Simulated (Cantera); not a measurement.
Predominance diagram of Mg at 1102 °C against the partial pressures of O2 and Cl2 (log10, bar). Source: NASA polynomial tables (part measured, part estimated), evaluated in Cantera. Candidates: Mg(l), MgCl2(l), MgO(s). Only these pure phases compete in this equilibrium. Not in the tables: oxide halides.

```
log p(Cl2) \ log p(O2)
        columns: -31, -28.6, -26.2, -23.8, -21.5, -19.1, -16.7, -14.3, -11.9, -9.5, -7.2, -4.8, -2.4, 0
      1  A A A A A A A A A A A A A A
   -2.1  A A A A A A A A A A A B B B
   -5.2  A A A A A A A A A B B B B B
   -8.3  A A A A A A B B B B B B B B
  -11.4  A A A A B B B B B B B B B B
  -14.5  A B B B B B B B B B B B B B
  -17.5  B B B B B B B B B B B B B B
  -20.6  B B B B B B B B B B B B B B
  -23.7  B B B B B B B B B B B B B B
  -26.8  B B B B B B B B B B B B B B
  -29.9  B B B B B B B B B B B B B B
    -33  B B B B B B B B B B B B B B
```

A: MgCl2(l); B: MgO(s).
